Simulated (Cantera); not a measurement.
## Adiabatic ignition

An adiabatic, constant-volume homogeneous reactor starts with C₂H₄ : O₂ : N₂ = 1 : 1.88 : 10.9 (molar parts), equivalence ratio 1.6, at 1148 K and 6.20 bar.

Computed with Cantera and GRI-Mech 3.0 (53 species, 325 reactions). GRI-Mech 3.0 was tuned for natural gas; its chemistry of ethylene as a main component is partial and can be far from experiment.

```
t (s)     T (K)  P (bar)  x C₂H₄     x O₂     x CH₃     x CO₂      x CO     x HO₂      x OH
--------  -----  -------  ------  -------  --------  --------  --------  --------  --------
1.00e-6    1148     6.20  0.0726    0.136    <1e-12    <1e-12    <1e-12    <1e-12    <1e-12
2.40e-6    1148     6.20  0.0726    0.136    <1e-12    <1e-12    <1e-12    <1e-12    <1e-12
5.75e-6    1148     6.20  0.0726    0.136    <1e-12    <1e-12  1.13e-12  1.93e-12    <1e-12
1.38e-5    1148     6.20  0.0726    0.136  1.12e-12    <1e-12  3.19e-12  5.55e-12    <1e-12
3.31e-5    1148     6.20  0.0726    0.136  2.62e-12    <1e-12  9.31e-12  1.60e-11    <1e-12
7.94e-5    1148     6.20  0.0726    0.136  5.68e-12    <1e-12  3.01e-11  5.05e-11    <1e-12
0.000190   1148     6.20  0.0726    0.136  1.12e-11    <1e-12  1.09e-10  1.77e-10    <1e-12
0.000457   1148     6.20  0.0726    0.136  2.32e-11    <1e-12  4.48e-10  6.97e-10    <1e-12
0.00110    1148     6.20  0.0726    0.136  8.91e-11    <1e-12   2.75e-9   4.07e-9    <1e-12
0.00263    1148     6.20  0.0726    0.136   2.22e-9  3.89e-12   7.51e-8   1.07e-7  7.54e-12
0.00630    2753     16.1  <1e-12  7.44e-5  5.06e-11    0.0291     0.105   1.24e-7   0.00188
0.0151     2753     16.1  <1e-12  7.44e-5  5.06e-11    0.0291     0.105   1.24e-7   0.00188
0.0362     2753     16.1  <1e-12  7.44e-5  5.06e-11    0.0291     0.105   1.24e-7   0.00188
0.0869     2753     16.1  <1e-12  7.44e-5  5.06e-11    0.0291     0.105   1.24e-7   0.00188
0.208      2753     16.1  <1e-12  7.44e-5  5.06e-11    0.0291     0.105   1.24e-7   0.00188
0.500      2753     16.1  <1e-12  7.44e-5  5.06e-11    0.0291     0.105   1.24e-7   0.00188
```
x: mole fraction; the columns are a selection and need not sum to one.

```
Quantity                                                              Result
---------------------------------  -----------------------------------------
time of steepest temperature rise                                    4.17 ms
temperature at 0.500 s                                                2753 K
equilibrium temperature                                               2753 K
x(C₂H₄) at 0.500 s                     <1e-12 (gas-phase equilibrium <1e-12)
x(O₂) at 0.500 s                     7.44e-5 (gas-phase equilibrium 7.44e-5)
x(CH₃) at 0.500 s                  5.06e-11 (gas-phase equilibrium 5.66e-11)
```
